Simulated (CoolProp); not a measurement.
The fluid at 293.15 K and 1.75 MPa expands adiabatically to 0.24 MPa with isentropic efficiency 1. The same conditions are run with several fluids, on thermodynamics alone (safety and materials aside).

Model: reference Helmholtz-energy equation of state of each fluid (CH3F (R41): Lemmon 2006; ethylene: Smukala 2000; dry air: Lemmon 2000; fluorine: de Reuck 1990; CHF3 (R23): Penoncello 2003), in CoolProp. Blends and air are pseudo-pure fits.

Q: Rank CH3F (R41), ethylene, dry air, fluorine, CHF3 (R23) by work (kJ/kg), highest first.

A: ethylene (127), dry air (126), CH3F (R41) (99.7), fluorine (97.2), CHF3 (R23) (50.8)

```tsv
fluid	final temperature (K)	final phase	final density (kg/m³)
CH3F (R41)	212.0	two-phase, vapour fraction 0.910	5.49
ethylene	185.6	two-phase, vapour fraction 0.997	4.66
dry air	165.1	gas	5.12
fluorine	168.6	gas	6.57
CHF3 (R23)	207.5	two-phase, vapour fraction 0.972	10.8
```
